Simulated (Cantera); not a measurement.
## Adiabatic ignition

An adiabatic, constant-pressure homogeneous reactor starts with C2H4 : O2 : N2 = 1 : 3.3 : 12.4 (molar parts), equivalence ratio 0.91, at 1300 K and 6680 Torr.

Detailed kinetics in Cantera: GRI-Mech 3.0 (53 species, 325 reactions). GRI-Mech 3.0 was tuned for natural gas; its chemistry of ethylene as a main component is partial and can be far from experiment.

| t (s) | T (K) | x C2H4 | x O2 | x CH2 | x N2O | x H2 | x NO | x H2O |
|---|---|---|---|---|---|---|---|---|
| 2.00e-6 | 1300 | 0.0599 | 0.198 | <1e-12 | <1e-12 | 3.80e-8 | <1e-12 | 6.81e-11 |
| 7.52e-6 | 1300 | 0.0599 | 0.198 | <1e-12 | <1e-12 | 1.43e-7 | <1e-12 | 5.86e-10 |
| 2.83e-5 | 1300 | 0.0599 | 0.198 | <1e-12 | <1e-12 | 5.44e-7 | <1e-12 | 1.25e-8 |
| 0.000106 | 2817 | <1e-12 | 0.0334 | <1e-12 | 1.76e-6 | 0.00650 | 0.000553 | 0.100 |
| 0.000399 | 2858 | <1e-12 | 0.0272 | <1e-12 | 2.04e-6 | 0.00571 | 0.00984 | 0.103 |
| 0.00150 | 2853 | <1e-12 | 0.0258 | <1e-12 | 2.12e-6 | 0.00575 | 0.0132 | 0.103 |
| 0.00565 | 2853 | <1e-12 | 0.0258 | <1e-12 | 2.12e-6 | 0.00575 | 0.0133 | 0.103 |
| 0.0212 | 2853 | <1e-12 | 0.0258 | <1e-12 | 2.12e-6 | 0.00575 | 0.0133 | 0.103 |
| 0.0798 | 2853 | <1e-12 | 0.0258 | <1e-12 | 2.12e-6 | 0.00575 | 0.0133 | 0.103 |
| 0.300 | 2853 | <1e-12 | 0.0258 | <1e-12 | 2.12e-6 | 0.00575 | 0.0133 | 0.103 |
x: mole fraction; the columns are a selection and need not sum to one.

```
Quantity                                                          Result
---------------------------------  -------------------------------------
time of steepest temperature rise                                94.5 µs
temperature at 0.300 s                                            2853 K
equilibrium temperature                                           2853 K
x(C2H4) at 0.300 s                 <1e-12 (gas-phase equilibrium <1e-12)
x(O2) at 0.300 s                   0.0258 (gas-phase equilibrium 0.0258)
x(CH2) at 0.300 s                  <1e-12 (gas-phase equilibrium <1e-12)
```
